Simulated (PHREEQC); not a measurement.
Synthetic water in mg/kgw, 20 °C, pH 2.36, pe 10.7:

```tsv
constituent	mg/kgw
Na	2060
K	133
Ca	286
Mg	170
Cl	378
S(6) as SO4	5740
Sr	8.51
```

Valence states are taken as typed.

All values are PHREEQC results (ion-association model, wateq4f.dat), not measurements.

```csv
quantity,before,after
ionic strength (mol/kgw),0.154,0.133
Na+ (mol/kgw),0.0843,0.0848
SO4-2 (mol/kgw),0.0406,0.0286
HSO4- (mol/kgw),0.00671,0.0179
NaSO4- (mol/kgw),0.00535,0.00482
Ca+2 (mol/kgw),0.00381,0.00378
SI of Celestite (SrSO4),+0.01,+0.06
SI of Gypsum (CaSO4:2H2O),-0.18,-0.26
```

**Question.** Which change was made?
(A) Na from 2060 to 4120 mg/kgw
(B) Ca from 286 to 143 mg/kgw
(C) temperature from 20 to 75 °C at the same typed pH

**Answer.** C, temperature from 20 to 75 °C at the same typed pH

No solid was allowed to form. Some of these states are supersaturated (in Celestite, for instance). At this temperature some constants are extrapolated from 25 °C, and those without enthalpy data are left unchanged.
